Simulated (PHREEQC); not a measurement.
Predominance of Cd at 25 °C: total Cd 6e-05 mol/kgw, in an inert sodium salt; pH is set by adding NaOH or an inert acid, and the ionic strength runs from 0.010 to 0.54 mol/kgw over the map. No CO2 enters from the air. The second axis is log10 of total C(4) in mol/kgw; Cd is present as Cd, under 0.21 atm of O2. Only these solids could form: Cd(OH)2, Otavite.  Each point names the form that holds most of the Cd.

The numbers come from PHREEQC with the ion-association model, wateq4f.dat.

```
log total C(4) | pH from 4 to 13 in steps of 0.56
    -1 | AAABBBBBBBBBBBCCC
  -1.5 | AAABBBBBBBBBBBCCC
    -2 | AAAABBBBBBBBBBCCC
  -2.5 | AAAABBBBBBBBBBCCC
    -3 | AAAAABBBBBBBBCCCC
  -3.5 | AAAAABBBBBBBBCCCC
    -4 | AAAAAABBBBBBCCCCC
  -4.5 | AAAAAAAAABBCCCCCC
    -5 | AAAAAAAAAACCCCCCC
  -5.5 | AAAAAAAAAACCCCCCC
    -6 | AAAAAAAAAACCCCCCC
  -6.5 | AAAAAAAAAACCCCCCC
    -7 | AAAAAAAAAACCCCCCC
```

Key: A = Cd+2, B = Otavite (solid), C = Cd(OH)2 (solid).

Phases and species missing from the database can't appear, and slow reactions may keep a real system off this map.
